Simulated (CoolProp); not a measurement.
Properties of CF3OCH3 (HFE-143m) along the isotherm 146.85 °C (Tc = 104.8 °C, pc = 3645 kPa, ω = 0.289).

Computed with CoolProp (reference Helmholtz-energy equation of state, Akasaka 2012).

```csv
p (kPa),phase,density (kg/m³),cp (kJ/(kg K)),cv (kJ/(kg K)),expansivity (1/kK)
480,gas,14.23,1.144,1.045,2.695
960,gas,29.54,1.173,1.054,3.064
1440,gas,46.10,1.206,1.063,3.503
1920,gas,64.17,1.246,1.073,4.032
2400,gas,84.06,1.293,1.082,4.683
2880,gas,106.2,1.352,1.092,5.499
3360,gas,131.2,1.427,1.102,6.543
3840,supercritical,159.7,1.523,1.113,7.909
4320,supercritical,192.9,1.652,1.123,9.716
4800,supercritical,232.2,1.822,1.134,12.08
5280,supercritical,278.7,2.034,1.143,14.91
5760,supercritical,332.4,2.250,1.151,17.57
6240,supercritical,390.3,2.396,1.154,18.93
6720,supercritical,446.8,2.433,1.153,18.53
7200,supercritical,497.3,2.385,1.150,16.92
```
